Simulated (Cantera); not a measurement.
Input (Python, Cantera):

```python
import numpy as np
import cantera as ct

gas = ct.Solution("gri30.yaml")
gas.TPX = 348, 170000, {'CH4': 1, 'C2H6': 0.14, 'O2': 2.71, 'N2': 10.2}
flame = ct.FreeFlame(gas, width=0.028)
flame.set_refine_criteria(ratio=3, slope=0.08, curve=0.16)
flame.transport_model = "mixture-averaged"
flame.solve(loglevel=0, auto=True)
z, T = flame.grid, flame.T
thick = (T[-1] - T[0]) / np.gradient(T, z).max()
show = ['CH4', 'C2H6', 'O2', 'H2O2', 'H2O', 'CH2O']
print(f"laminar burning velocity  {flame.velocity[0] * 100:.3f} cm/s")
print(f"burnt temperature         {T[-1]:.1f} K")
print(f"thermal thickness         {thick * 1e3:.4f} mm")
print(f"grid points               {len(z)}")
z0 = z[flame.heat_release_rate.argmax()]
print(f"{'z/mm':>9s}{'T/K':>9s}{'u/(m/s)':>9s}" + "".join(f"{s:>11s}" for s in show))
rows = []
for k in (-3, -2, -1.5, -1, -0.5, -0.25, 0, 0.25, 0.5, 1, 2, 4, 8):
    zz = z0 + k * thick
    rows.append([k * thick, np.interp(zz, z, T), np.interp(zz, z, flame.velocity),
                 *(np.interp(zz, z, flame.X[gas.species_index(s)]) for s in show)])
    print(f"{rows[-1][0] * 1e3:9.3f}{rows[-1][1]:9.1f}{rows[-1][2]:9.3f}" + "".join(f"{x:11.3e}" for x in rows[-1][3:]))
```

Result:

```
laminar burning velocity  38.679 cm/s
burnt temperature         2203.5 K
thermal thickness         0.2871 mm
grid points               141
     z/mm      T/K  u/(m/s)        CH4       C2H6         O2       H2O2        H2O       CH2O
   -0.861    348.1    0.387  7.113e-02  9.960e-03  1.928e-01  2.537e-08  2.292e-05  3.629e-08
   -0.574    350.0    0.390  7.095e-02  9.948e-03  1.925e-01  3.883e-07  2.913e-04  8.681e-07
   -0.431    358.7    0.400  7.041e-02  9.922e-03  1.917e-01  2.184e-06  1.463e-03  6.558e-06
   -0.287    424.1    0.475  6.715e-02  9.716e-03  1.868e-01  1.525e-05  9.540e-03  8.193e-05
   -0.144    858.8    0.976  4.732e-02  6.995e-03  1.508e-01  5.572e-05  5.533e-02  9.348e-04
   -0.072   1290.2    1.479  2.649e-02  3.086e-03  1.094e-01  3.222e-05  9.686e-02  1.215e-03
    0.000   1691.5    1.949  5.944e-03  1.649e-04  6.302e-02  1.564e-06  1.356e-01  5.486e-04
    0.072   1852.2    2.127  3.004e-04  2.250e-07  3.871e-02  5.595e-07  1.504e-01  5.473e-05
    0.144   1911.9    2.184  7.286e-06  8.725e-11  3.119e-02  4.667e-07  1.530e-01  1.604e-06
    0.287   1984.5    2.255  9.797e-09  6.597e-16  2.653e-02  3.525e-07  1.553e-01  2.591e-09
    0.574   2062.3    2.333  1.818e-13  1.639e-22  2.313e-02  2.445e-07  1.595e-01  3.972e-11
    1.148   2129.4    2.399  1.310e-17  2.325e-30  2.030e-02  1.666e-07  1.639e-01  1.780e-11
    2.297   2174.1    2.443  3.046e-18 -1.978e-31  1.830e-02  1.219e-07  1.669e-01  7.160e-12
```

Model: GRI-Mech 3.0 (53 species, 325 reactions), integrated in Cantera. Burning velocities carry a grid error of a few per cent, more on coarse grids.
